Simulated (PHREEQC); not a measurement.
Make-up at 20 °C: 0.0002 mol/kgw Ag2SO4 and 0.53 mol/kgw Na2SO4. Closed to the air; pH follows from the charge balance.

Model: ion-association model, wateq4f.dat, run in PHREEQC.

Q: Give the saturation index SI = log(IAP/K) of Mirabilite (Na2SO4:10H2O), Ag2O (Ag2O), before anything precipitates. Which could form?

A: Mirabilite -0.51; Ag2O -5.40. All of them are undersaturated. (pH 7.41.)

The ionic strength is past about 0.7 mol/kgw, beyond the range of this activity model, so the values are rough.
